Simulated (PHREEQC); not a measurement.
PHREEQC input (Pitzer model, pitzer.dat):

```
SOLUTION 1
  temp 20
  units mol/kgw
  pH 7 charge
  Br 0.99
  Li 0.94
  S(6) 1.6
  Mg 1.6
  K 0.05
END
```

Output (species under 1e-10 mol/kgw left out):

```
Initial solution 1.

-----------------------------Solution composition------------------------------

	Elements           Molality       Moles

	Br                9.900e-01   9.900e-01
	K                 5.000e-02   5.000e-02
	Li                9.400e-01   9.400e-01
	Mg                1.600e+00   1.600e+00
	S(6)              1.600e+00   1.600e+00

----------------------------Description of solution----------------------------

                                       pH  =   6.096      Charge balance
                                       pe  =   4.000
    Specific Conductance (µS/cm,  20°C)  = 60914
                        Density (g/cm³)  =   1.22548
                               Volume (L)  =   1.04463
                        Activity of water  =   0.909
                 Ionic strength (mol/kgw)  =   7.390e+00
                       Mass of water (kg)  =   1.000e+00
                 Total alkalinity (eq/kg)  =   2.285e-14
                       Temperature (°C)  =  20.00
                  Electrical balance (eq)  =  -8.701e-09
 Percent error, 100*(Cat-|An|)/(Cat+|An|)  =  -0.00
                               Iterations  =  12
                         Gamma iterations  =   5
                      Osmotic coefficient  =   1.02715
                         Density of water  =   0.99820
                                  Total H  = 1.110124e+02
                                  Total O  = 6.190622e+01

----------------------------Distribution of species----------------------------

                                                    MacInnes  MacInnes
                                MacInnes       Log       Log       Log    mole V
   Species          Molality    Activity  Molality  Activity     Gamma  cm³/mol

   H+              4.546e-07   8.021e-07    -6.342    -6.096     0.247      0.00
   OH-             9.357e-08   7.754e-09    -7.029    -8.110    -1.082      6.15
   H2O             5.551e+01   9.086e-01     1.744    -0.042     0.000     18.05
Br            9.900e-01
   Br-             9.900e-01   7.925e-01    -0.004    -0.101    -0.097     26.00
K             5.000e-02
   K+              5.000e-02   3.832e-02    -1.301    -1.417    -0.116     12.77
Li            9.400e-01
   Li+             9.400e-01   1.616e+00    -0.027     0.208     0.235      0.25
Mg            1.600e+00
   Mg+2            1.600e+00   9.813e-01     0.204    -0.008    -0.212    -17.10
   MgOH+           1.904e-06   1.107e-06    -5.720    -5.956    -0.235     (0)
S(6)          1.600e+00
   SO4-2           1.600e+00   1.262e-02     0.204    -1.899    -2.103     27.24
   HSO4-           1.543e-06   8.403e-07    -5.812    -6.076    -0.264     41.81

------------------------------Saturation indices-------------------------------

  Phase               SI** log IAP   log K(293 K,   1 atm)

  Arcanite         -2.78     -4.73   -1.95  K2SO4
  Brucite          -5.29    -16.23  -10.94  Mg(OH)2
  Epsomite         -0.31     -2.20   -1.89  MgSO4:7H2O
  H2O(g)           -1.68     -0.04    1.63  H2O
  Hexahydrite      -0.60     -2.16   -1.55  MgSO4:6H2O
  Kieserite        -1.76     -1.95   -0.18  MgSO4:H2O
  Leonhardite      -1.19     -2.07   -0.89  MgSO4:4H2O
  Leonite          -2.83     -6.81   -3.98  K2Mg(SO4)2:4H2O
  Misenite        -50.39    -61.20  -10.81  K8H6(SO4)7
  Pentahydrite     -0.83     -2.12   -1.28  MgSO4:5H2O
  Schoenite        -2.56     -6.89   -4.33  K2Mg(SO4)2:6H2O

**For a gas, SI = log10(fugacity). Fugacity = pressure * phi / 1 atm.
  For ideal gases, phi = 1.
```

This is a speciation only: nothing precipitates in the calculation. Complexes and solids missing from the database can't appear. Rows of some solids may be left out of the saturation table. The pe isn't typed and stays at its default of 4, so the indices of metals, sulfur and redox gases mean little.
